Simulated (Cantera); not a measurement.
Charge: 1 mol acetone, 0.044 mol CO2, 1.8 mol H2, at 2998.15 K and 1 atm.

Equilibrium computed with Cantera from the NASA thermochemical tables; the gas is ideal and each condensed phase is pure. Candidate condensed phases: C, C6H6, C7H8, C8H18, H2O; 110 gas species. The feed counts by its element totals alone. Equilibrium is a limit: real reactors are often held back by kinetics, nucleation or transport.

Base state: H2 0.657, CO 0.173, H 0.126, C2H2 (acetylene) 0.0406, C2H 0.00134, C4H2 0.00105, C3 0.000302, C2H2 (vinylidene) 0.000128 (mole fractions); condensed: C(graphite).

Task: What changes in the equilibrium state with this change: temperature from 2998.15 K to 1475 K?

Result: 
```json
[
 {"species": "H2", "before": "0.657", "after": "0.813"},
 {"species": "CO", "before": "0.173", "after": "0.185"},
 {"species": "CH4", "before": "3.42e-5", "after": "0.00195"},
 {"species": "H", "before": "0.126", "after": "1.16e-5"},
 {"species": "C2H2 (acetylene)", "before": "0.0406", "after": "5.42e-6"},
 {"species": "C2H", "before": "0.00134", "after": "<1e-9"},
 {"species": "C4H2", "before": "0.00105", "after": "<1e-9"},
 {"species": "C3", "before": "0.000302", "after": "<1e-9"},
 {"species": "C2H2 (vinylidene)", "before": "0.000128", "after": "<1e-9"},
 {"species": "C", "before": "4.91e-5", "after": "<1e-9"},
 {"species": "C(graphite), mol", "before": "1.39", "after": "1.95"}
]
```
